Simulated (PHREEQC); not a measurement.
Part of a PHREEQC output (ion-association model, phreeqc.dat) (species under 1e-09 mol/kgw left out):

```
Initial solution 1.

-----------------------------Solution composition------------------------------

	Elements           Molality       Moles

	B                 9.000e-02   9.000e-02
	Cl                2.200e-03   2.200e-03
	Na                2.200e-03   2.200e-03
	S(6)              5.000e-04   5.000e-04

----------------------------Description of solution----------------------------

                                       pH  =   3.073      Charge balance
                                       pe  =   4.000
    Specific Conductance (µS/cm,  76°C)  = 1499
                        Density (g/cm³)  =   0.97622
                               Volume (L)  =   1.03024
                        Activity of water  =   0.998
                 Ionic strength (mol/kgw)  =   3.497e-03
                       Mass of water (kg)  =   1.000e+00
                 Total alkalinity (eq/kg)  =  -1.000e-03
                       Temperature (°C)  =  76.00
                  Electrical balance (eq)  =   2.407e-14
 Percent error, 100*(Cat-|An|)/(Cat+|An|)  =   0.00
                               Iterations  =   9
                                  Total H  = 1.112834e+02
                                  Total O  = 5.577822e+01

----------------------------Distribution of species----------------------------

                                               Log       Log       Log    mole V
   Species          Molality    Activity  Molality  Activity     Gamma  cm³/mol

   H+              9.029e-04   8.458e-04    -3.044    -3.073    -0.028      0.00
   H2O             5.551e+01   9.984e-01     1.744    -0.001     0.000     18.49
B             9.000e-02
   H3BO3           9.000e-02   9.007e-02    -1.046    -1.045     0.000     41.62
   H2BO3-          1.457e-07   1.357e-07    -6.837    -6.868    -0.031     (0)
Cl            2.200e-03
   Cl-             2.200e-03   2.048e-03    -2.658    -2.689    -0.031     17.57
Na            2.200e-03
   Na+             2.196e-03   2.046e-03    -2.658    -2.689    -0.031      0.06
   NaSO4-          4.360e-06   4.068e-06    -5.360    -5.391    -0.030      9.82
S(6)          5.000e-04
   SO4-2           3.984e-04   3.010e-04    -3.400    -3.521    -0.122     15.42
   HSO4-           9.721e-05   9.052e-05    -4.012    -4.043    -0.031     41.36
   NaSO4-          4.360e-06   4.068e-06    -5.360    -5.391    -0.030      9.82

------------------------------Saturation indices-------------------------------

  Phase               SI** log IAP   log K(349 K,   1 atm)

  H2(g)           -14.35    -17.48   -3.13  H2
  H2O(g)           -0.41     -0.00    0.40  H2O
  Halite           -6.98     -5.38    1.61  NaCl
  O2(g)           -40.26    -43.36   -3.10  O2

**For a gas, SI = log10(fugacity). Fugacity = pressure * phi / 1 atm.
  For ideal gases, phi = 1.
```

What share of the S does its main species hold, and what mean charge does dissolved S carry?

SO4-2 holds 80 % of the S; over all its species the charge per S is -1.80.

Precipitation was switched off in this run. Away from 25 °C the constants follow the database's enthalpies or fits; those with neither stay at their 25 °C values. Rows of some solids may be left out of the saturation table. The pe isn't typed and stays at its default of 4, so the indices of metals, sulfur and redox gases mean little. Solids whose constants lack an enthalpy keep their 25 °C log K in the table.
